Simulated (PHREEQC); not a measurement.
Part of a PHREEQC output (ion-association model, wateq4f.dat) (species under 1e-09 mol/kgw left out):

```
Initial solution 1.

-----------------------------Solution composition------------------------------

	Elements           Molality       Moles

	Al                5.600e-04   5.600e-04
	Cl                1.000e-01   1.000e-01
	Fe(3)             1.820e-02   1.820e-02
	S(6)              2.814e-02   2.814e-02

----------------------------Description of solution----------------------------

                                       pH  =   1.158      Charge balance
                                       pe  =   4.000
                        Activity of water  =   0.996
                 Ionic strength (mol/kgw)  =   1.366e-01
                       Mass of water (kg)  =   1.000e+00
                 Total alkalinity (eq/kg)  =  -1.364e-01
                       Temperature (°C)  =  20.00
                  Electrical balance (eq)  =   4.302e-16
 Percent error, 100*(Cat-|An|)/(Cat+|An|)  =   0.00
                               Iterations  =  18
                                  Total H  = 1.111126e+02
                                  Total O  = 5.561888e+01

----------------------------Distribution of species----------------------------

                                               Log       Log       Log    mole V
   Species          Molality    Activity  Molality  Activity     Gamma  cm³/mol

   H+              8.532e-02   6.944e-02    -1.069    -1.158    -0.089      0.00
   H2O             5.551e+01   9.963e-01     1.744    -0.002     0.000     18.05
Al            5.600e-04
   Al+3            2.931e-04   4.593e-05    -3.533    -4.338    -0.805     (0)
   AlSO4+          2.526e-04   1.912e-04    -3.597    -3.718    -0.121     (0)
   Al(SO4)2-       1.097e-05   8.305e-06    -4.960    -5.081    -0.121     (0)
   AlHSO4+2        3.282e-06   1.130e-06    -5.484    -5.947    -0.463     (0)
   AlOH+2          1.334e-08   4.711e-09    -7.875    -8.327    -0.452     (0)
Cl            1.000e-01
   Cl-             9.663e-02   7.176e-02    -1.015    -1.144    -0.129     (0)
   FeCl+2          2.519e-03   8.621e-04    -2.599    -3.064    -0.466     (0)
   FeCl2+          4.239e-04   3.247e-04    -3.373    -3.489    -0.116     (0)
   FeCl3           2.258e-06   2.330e-06    -5.646    -5.633     0.014     (0)
Fe(3)         1.820e-02
   FeSO4+          8.421e-03   6.441e-03    -2.075    -2.191    -0.116     (0)
   FeHSO4+2        3.498e-03   1.205e-03    -2.456    -2.919    -0.463     (0)
   Fe+3            2.983e-03   4.674e-04    -2.525    -3.330    -0.805     (0)
   FeCl+2          2.519e-03   8.621e-04    -2.599    -3.064    -0.466     (0)
   FeCl2+          4.239e-04   3.247e-04    -3.373    -3.489    -0.116     (0)
   Fe(SO4)2-       2.536e-04   1.943e-04    -3.596    -3.712    -0.116     (0)
   FeOH+2          9.379e-05   3.210e-05    -4.028    -4.494    -0.466     (0)
   Fe2(OH)2+4      2.434e-06   3.421e-08    -5.614    -7.466    -1.852     (0)
   FeCl3           2.258e-06   2.330e-06    -5.646    -5.633     0.014     (0)
   Fe(OH)2+        1.631e-07   1.257e-07    -6.788    -6.901    -0.113     (0)
   Fe3(OH)4+5      1.126e-09   1.437e-12    -8.949   -11.843    -2.894     (0)
S(6)          2.814e-02
   HSO4-           1.127e-02   8.533e-03    -1.948    -2.069    -0.121     (0)
   FeSO4+          8.421e-03   6.441e-03    -2.075    -2.191    -0.116     (0)
   SO4-2           4.162e-03   1.406e-03    -2.381    -2.852    -0.471     (0)
   FeHSO4+2        3.498e-03   1.205e-03    -2.456    -2.919    -0.463     (0)
   Fe(SO4)2-       2.536e-04   1.943e-04    -3.596    -3.712    -0.116     (0)
   AlSO4+          2.526e-04   1.912e-04    -3.597    -3.718    -0.121     (0)
   Al(SO4)2-       1.097e-05   8.305e-06    -4.960    -5.081    -0.121     (0)
   AlHSO4+2        3.282e-06   1.130e-06    -5.484    -5.947    -0.463     (0)

------------------------------Saturation indices-------------------------------

  Phase               SI** log IAP   log K(293 K,   1 atm)

  Al(OH)3(a)      -12.00     -0.87   11.13  Al(OH)3
  Basaluminite    -31.34     -8.64   22.70  Al4(OH)10SO4
  Boehmite         -9.80     -0.87    8.94  AlOOH
  Diaspore         -8.05     -0.87    7.19  AlOOH
  Fe(OH)2.7Cl.3     2.49     -0.55   -3.04  Fe(OH)2.7Cl0.3
  Fe(OH)3(a)       -4.75      0.14    4.89  Fe(OH)3
  Gibbsite         -9.26     -0.87    8.40  Al(OH)3
  Goethite          0.96      0.14   -0.82  FeOOH
  H2(g)           -10.32    -13.44   -3.13  H2
  H2O(g)           -1.64     -0.00    1.64  H2O
  Hematite          3.91      0.28   -3.62  Fe2O3
  JarositeH        -5.21     -9.91   -4.70  (H3O)Fe3(SO4)2(OH)6
  Jurbanite        -2.80     -6.03   -3.23  AlOHSO4
  Maghemite        -6.10      0.28    6.39  Fe2O3
  O2(g)           -64.28    -67.13   -2.85  O2

**For a gas, SI = log10(fugacity). Fugacity = pressure * phi / 1 atm.
  For ideal gases, phi = 1.
```

### Question
What share of the Al does its main species hold, and what mean charge does dissolved Al carry?

### Answer
Al+3 holds 52 % of the Al; over all its species the charge per Al is 2.01.

This is a speciation only: nothing precipitates in the calculation. Examples of supersaturated solids here: Hematite (slow to form), Goethite (slow to form). Others may be too. Rows of some solids may be left out of the saturation table. The pe isn't typed and stays at its default of 4, so the indices of metals, sulfur and redox gases mean little.
